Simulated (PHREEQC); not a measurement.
# Copper plating or etch bath: speciation

Make-up at 75 °C: 1.1 mmol/kgw CuSO4, 1.4 mmol/kgw HNO3 and 140 mmol/kgw KCl. Closed to the air; pH follows from the charge balance.

Computed with PHREEQC (ion-association model, wateq4f.dat).

### Question
Give the saturation index SI = log(IAP/K) of Tenorite (CuO), Cu(OH)2 (Cu(OH)2), Atacamite (Cu2(OH)3Cl), Chalcanthite (CuSO4:5H2O), before anything precipitates. Which could form?

### Answer
Tenorite -3.81; Cu(OH)2 -4.83; Atacamite -4.95; Chalcanthite -5.01. All of them are undersaturated. (pH 2.98.)

Away from 25 °C the constants follow the database's enthalpies or fits; those with neither stay at their 25 °C values.

A positive SI says that a solid can form, not how fast.
